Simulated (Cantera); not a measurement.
Input (Python, Cantera):

```python
import numpy as np
import cantera as ct

gas = ct.Solution("gri30.yaml")
gas.TPX = 1450, 160000, {'CH4': 1, 'CO2': 1.1, 'H2': 0.27, 'N2': 0.05}
reactor = ct.IdealGasConstPressureReactor(gas, energy="off", clone=False)
net = ct.ReactorNet([reactor])
net.rtol, net.atol = 1e-08, 1e-18
show = ['CH4', 'CO2', 'H2', 'CH2O', 'HCO', 'C2H6']
times = np.geomspace(1e-05, 20, 10)

steps = ct.SolutionArray(gas, extra=["t"])
rows = []
print(f"{'t/s':>10s}{'T/K':>9s}{'P/Pa':>11s}" + "".join(f"{s:>11s}" for s in show))
for t in times:
    while net.time < t:
        t_next = net.step()
        steps.append(gas.state, t=t_next)
    rows.append([np.interp(t, steps.t, y) for y in (steps.T, steps.P, *steps(*show).X.T)])
    print(f"{t:10.3e}{rows[-1][0]:9.1f}{rows[-1][1]:11.4g}" + "".join(f"{x:11.3e}" for x in rows[-1][2:]))
rate = np.gradient(steps.T, steps.t)
print("integrator steps:", len(steps.t))
if steps.T.max() > steps.T[0] + 200:
    print(f"time of steepest temperature rise: {steps.t[rate.argmax()]:.4e} s")
gas.TPX = 1450, 160000, {'CH4': 1, 'CO2': 1.1, 'H2': 0.27, 'N2': 0.05}
gas.equilibrate("TP")
print(f"equilibrium (TP): T = {gas.T:.1f} K  " + "  ".join(f"{s} {gas[s].X[0]:.3e}" for s in show))
```

It prints:

```
       t/s      T/K       P/Pa        CH4        CO2         H2       CH2O        HCO       C2H6
 1.000e-05   1450.0    1.6e+05  4.132e-01  4.545e-01  1.116e-01  2.589e-12  1.853e-17  8.655e-10
 5.013e-05   1450.0    1.6e+05  4.132e-01  4.545e-01  1.116e-01  2.765e-10  3.189e-15  1.072e-07
 2.513e-04   1450.0    1.6e+05  4.132e-01  4.545e-01  1.116e-01  2.125e-08  7.732e-13  8.408e-06
 1.260e-03   1450.0    1.6e+05  4.129e-01  4.544e-01  1.116e-01  2.687e-07  1.322e-11  1.032e-04
 6.316e-03   1450.0    1.6e+05  4.116e-01  4.537e-01  1.120e-01  9.985e-07  6.790e-11  4.087e-04
 3.166e-02   1450.0    1.6e+05  4.038e-01  4.486e-01  1.152e-01  1.212e-06  1.033e-10  5.452e-04
 1.587e-01   1450.0    1.6e+05  3.655e-01  4.191e-01  1.341e-01  1.086e-06  1.720e-10  4.446e-04
 7.958e-01   1450.0    1.6e+05  2.389e-01  2.927e-01  1.713e-01  8.949e-07  7.095e-10  2.287e-04
 3.989e+00   1450.0    1.6e+05  8.719e-02  1.150e-01  2.126e-01  5.826e-07  2.696e-09  7.777e-05
 2.000e+01   1450.0    1.6e+05  8.082e-02  7.695e-02  2.806e-01  2.515e-07  4.261e-09  6.165e-05
integrator steps: 1145
equilibrium (TP): T = 1450.0 K  CH4 7.298e-05  CO2 6.445e-03  H2 4.972e-01  CH2O 1.662e-07  HCO 7.885e-09  C2H6 2.964e-11
```

Detailed kinetics in Cantera: GRI-Mech 3.0 (53 species, 325 reactions).
